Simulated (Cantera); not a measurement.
A closed system holds: 1 mol Si(CH3)4, 0.012 mol CH4, a varied amount of H2, equilibrated at 10.0 mbar.

These are equilibrium values from Cantera (NASA tables, ideal gas, pure condensed phases), not measurements of a reactor. Candidate condensed phases: C, C6H6, C7H8, C8H18, Si, SiC; 87 gas species. Equilibrium is a limit: real reactors are often held back by kinetics, nucleation or transport.

### Question
What condenses at these points (T in K, n(H2) in mol): (2175, 11); (2100, 7.9); (2275, 72); (2225, 15); (2100, 72)?

### Answer
| T (K) | n(H2) in mol | condensed phases | Si condensed (%) |
|---|---|---|---|
| 2175 | 11 | C + SiC | 93.7 |
| 2100 | 7.9 | C + SiC | 98.2 |
| 2275 | 72 | C | 0.0 |
| 2225 | 15 | C + SiC | 84.8 |
| 2100 | 72 | C + SiC | 90.0 |
